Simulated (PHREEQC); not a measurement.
PHREEQC input (ion-association model, wateq4f.dat):

```
SOLUTION 1
  temp 35
  units mol/kgw
  pH 7 charge
  F 0.228
  Na 0.014
  Si 0.014
  S(6) 0.061
END
```

Output (species under 1e-12 mol/kgw left out):

```
Initial solution 1.

-----------------------------Solution composition------------------------------

	Elements           Molality       Moles

	F                 2.280e-01   2.280e-01
	Na                1.400e-02   1.400e-02
	S(6)              6.100e-02   6.100e-02
	Si                1.400e-02   1.400e-02

----------------------------Description of solution----------------------------

                                       pH  =   1.140      Charge balance
                                       pe  =   4.000
                        Activity of water  =   0.995
                 Ionic strength (mol/kgw)  =   1.292e-01
                       Mass of water (kg)  =   1.000e+00
                 Total alkalinity (eq/kg)  =  -3.360e-01
                       Temperature (°C)  =  35.00
                  Electrical balance (eq)  =  -4.424e-10
 Percent error, 100*(Cat-|An|)/(Cat+|An|)  =  -0.00
                               Iterations  =  10
                                  Total H  = 1.112924e+02
                                  Total O  = 5.575022e+01

----------------------------Distribution of species----------------------------

                                               Log       Log       Log    mole V
   Species          Molality    Activity  Molality  Activity     Gamma  cm³/mol

   H+              8.919e-02   7.246e-02    -1.050    -1.140    -0.090      0.00
   H2O             5.551e+01   9.949e-01     1.744    -0.002     0.000     18.12
F             2.280e-01
   HF              1.027e-01   1.058e-01    -0.988    -0.975     0.013     (0)
   H2F2            1.962e-02   2.021e-02    -1.707    -1.694     0.013     (0)
   SiF6-2          1.400e-02   4.760e-03    -1.854    -2.322    -0.469     (0)
   F-              1.098e-03   8.104e-04    -2.959    -3.091    -0.132     (0)
   HF2-            4.759e-04   3.513e-04    -3.322    -3.454    -0.132     (0)
   NaF             4.737e-06   4.880e-06    -5.325    -5.312     0.013     (0)
Na            1.400e-02
   Na+             1.370e-02   1.046e-02    -1.863    -1.980    -0.117     (0)
   NaSO4-          2.998e-04   2.307e-04    -3.523    -3.637    -0.114     (0)
   NaF             4.737e-06   4.880e-06    -5.325    -5.312     0.013     (0)
S(6)          6.100e-02
   HSO4-           4.838e-02   3.656e-02    -1.315    -1.437    -0.122     (0)
   SO4-2           1.232e-02   4.138e-03    -1.910    -2.383    -0.474     (0)
   NaSO4-          2.998e-04   2.307e-04    -3.523    -3.637    -0.114     (0)
Si            1.400e-02
   SiF6-2          1.400e-02   4.760e-03    -1.854    -2.322    -0.469     (0)
   H4SiO4          9.333e-10   9.615e-10    -9.030    -9.017     0.013     (0)

------------------------------Saturation indices-------------------------------

  Phase               SI** log IAP   log K(308 K,   1 atm)

  Chalcedony       -5.57     -9.01   -3.44  SiO2
  Cristobalite     -5.56     -9.01   -3.46  SiO2
  H2(g)           -10.28    -13.47   -3.19  H2
  H2O(g)           -1.26     -0.00    1.26  H2O
  Mirabilite       -5.70     -6.37   -0.66  Na2SO4:10H2O
  O2(g)           -59.36    -62.32   -2.96  O2
  Quartz           -5.17     -9.01   -3.84  SiO2
  Silicagel        -6.10     -9.01   -2.91  SiO2
  SiO2(a)          -6.38     -9.01   -2.63  SiO2
  Thenardite       -6.15     -6.34   -0.19  Na2SO4

**For a gas, SI = log10(fugacity). Fugacity = pressure * phi / 1 atm.
  For ideal gases, phi = 1.
```

No solid was allowed to form. Complexes and solids missing from the database can't appear. wateq4f.dat counts part of the HF as a dimer, H2F2, which phreeqc.dat doesn't know; its constant is uncertain. SiF6-2 is the database's only silicon fluoride. Rows of some solids may be left out of the saturation table. The pe isn't typed and stays at its default of 4, so the indices of metals, sulfur and redox gases mean little. Solids whose constants lack an enthalpy keep their 25 °C log K in the table.
